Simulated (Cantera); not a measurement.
What does this Cantera script print?

```python
import numpy as np
import cantera as ct

gas_names = """
    CL CLO CL2 H HCL HOCL HO2 H2 H2O H2O2 O OH O2 O3 Si SiCL SiCL2 SiCL3 SiCL4 SiH SiHCL3 SiH2 SiH2CL2
    SiH3 SiH3CL SiH4 SiO SiO2 Si2 Si3
""".split()
cond_names = """
    H2O(s) H2O(L) Si(cr) Si(L) SiO2(Lqz) SiO2(hqz) SiO2(L)
""".split()


# ... load() reads the species with a 1 bar reference pressure and builds the phases ...
atoms = {
    'SiCl4': {'Si': 1, 'CL': 4},
    'O2': {'O': 2},
    'H2': {'H': 2},
}
top_T = {}  # K; cautious upper limits of use, not melting points


# ... equilibrate(T, P, feed) seeds the gas with the atoms and calls Mixture.equilibrate('TP', solver="vcs", rtol=1e-11, max_steps=5000) ...
results = []
P = 4600  # Pa
for T in [750, 850, 950, 1050, 1150, 1250, 1350, 1450, 1550, 1650, 1750]:
    for m in [0.41, 1, 1.6, 2.2, 2.8, 3.4, 3.9, 4.5, 5.1, 5.7, 6.3]:
        feed = {'SiCl4': 1, 'O2': 0.076, 'H2': m}  # mol
        mix = equilibrate(T, P, feed)
        results.append((T, P, feed, dict(zip(mix.species_names, mix.species_moles))))

for T, P, feed, n in results:
    print(f"{T:7g} {feed['H2']:10.4g}  " + (" + ".join(c for c in cond_names if n.get(c, 0) > 1e-12) or "gas only"))
```

It prints:

```
    750       0.41  SiO2(Lqz)
    750          1  SiO2(Lqz)
    750        1.6  SiO2(Lqz)
    750        2.2  SiO2(Lqz)
    750        2.8  SiO2(Lqz)
    750        3.4  SiO2(Lqz)
    750        3.9  SiO2(Lqz)
    750        4.5  SiO2(Lqz)
    750        5.1  SiO2(Lqz)
    750        5.7  SiO2(Lqz)
    750        6.3  SiO2(Lqz)
    850       0.41  SiO2(hqz)
    850          1  SiO2(hqz)
    850        1.6  SiO2(hqz)
    850        2.2  SiO2(hqz)
    850        2.8  SiO2(hqz)
    850        3.4  SiO2(hqz)
    850        3.9  SiO2(hqz)
    850        4.5  SiO2(hqz)
    850        5.1  SiO2(hqz)
    850        5.7  SiO2(hqz)
    850        6.3  SiO2(hqz)
    950       0.41  SiO2(hqz)
    950          1  SiO2(hqz)
    950        1.6  SiO2(hqz)
    950        2.2  SiO2(hqz)
    950        2.8  SiO2(hqz)
    950        3.4  SiO2(hqz)
    950        3.9  SiO2(hqz)
    950        4.5  SiO2(hqz)
    950        5.1  SiO2(hqz)
    950        5.7  SiO2(hqz)
    950        6.3  SiO2(hqz)
   1050       0.41  SiO2(hqz)
   1050          1  SiO2(hqz)
   1050        1.6  SiO2(hqz)
   1050        2.2  SiO2(hqz)
   1050        2.8  SiO2(hqz)
   1050        3.4  SiO2(hqz)
   1050        3.9  SiO2(hqz)
   1050        4.5  SiO2(hqz)
   1050        5.1  SiO2(hqz)
   1050        5.7  SiO2(hqz)
   1050        6.3  SiO2(hqz)
   1150       0.41  SiO2(hqz)
   1150          1  SiO2(hqz)
   1150        1.6  SiO2(hqz)
   1150        2.2  SiO2(hqz)
   1150        2.8  SiO2(hqz)
   1150        3.4  SiO2(hqz)
   1150        3.9  SiO2(hqz)
   1150        4.5  SiO2(hqz)
   1150        5.1  SiO2(hqz)
   1150        5.7  SiO2(hqz)
   1150        6.3  SiO2(hqz)
   1250       0.41  SiO2(hqz)
   1250          1  SiO2(hqz)
   1250        1.6  SiO2(hqz)
   1250        2.2  SiO2(hqz)
   1250        2.8  SiO2(hqz)
   1250        3.4  SiO2(hqz)
   1250        3.9  SiO2(hqz)
   1250        4.5  SiO2(hqz)
   1250        5.1  SiO2(hqz)
   1250        5.7  SiO2(hqz)
   1250        6.3  SiO2(hqz)
   1350       0.41  SiO2(hqz)
   1350          1  SiO2(hqz)
   1350        1.6  SiO2(hqz)
   1350        2.2  SiO2(hqz)
   1350        2.8  SiO2(hqz)
   1350        3.4  SiO2(hqz)
   1350        3.9  SiO2(hqz)
   1350        4.5  SiO2(hqz)
   1350        5.1  SiO2(hqz)
   1350        5.7  SiO2(hqz)
   1350        6.3  SiO2(hqz)
   1450       0.41  SiO2(hqz)
   1450          1  SiO2(hqz)
   1450        1.6  SiO2(hqz)
   1450        2.2  SiO2(hqz)
   1450        2.8  SiO2(hqz)
   1450        3.4  SiO2(hqz)
   1450        3.9  SiO2(hqz)
   1450        4.5  SiO2(hqz)
   1450        5.1  SiO2(hqz)
   1450        5.7  SiO2(hqz)
   1450        6.3  SiO2(hqz)
   1550       0.41  SiO2(hqz)
   1550          1  SiO2(hqz)
   1550        1.6  SiO2(hqz)
   1550        2.2  SiO2(hqz)
   1550        2.8  SiO2(hqz)
   1550        3.4  SiO2(hqz)
   1550        3.9  SiO2(hqz)
   1550        4.5  SiO2(hqz)
   1550        5.1  SiO2(hqz)
   1550        5.7  SiO2(hqz)
   1550        6.3  SiO2(hqz)
   1650       0.41  SiO2(hqz)
   1650          1  SiO2(hqz)
   1650        1.6  SiO2(hqz)
   1650        2.2  SiO2(hqz)
   1650        2.8  gas only
   1650        3.4  gas only
   1650        3.9  gas only
   1650        4.5  gas only
   1650        5.1  gas only
   1650        5.7  gas only
   1650        6.3  gas only
   1750       0.41  SiO2(L)
   1750          1  SiO2(L)
   1750        1.6  gas only
   1750        2.2  gas only
   1750        2.8  gas only
   1750        3.4  gas only
   1750        3.9  gas only
   1750        4.5  gas only
   1750        5.1  gas only
   1750        5.7  gas only
   1750        6.3  gas only
```

Method: chemical equilibrium by Gibbs-energy minimisation in Cantera with the NASA 1993 tables (ideal gas, pure condensed phases). The tables' values for SiCl3 are old estimates. The tables hold silica as quartz up to 1696 K and as liquid above; real silica turns to tridymite and cristobalite and melts near 1996 K.
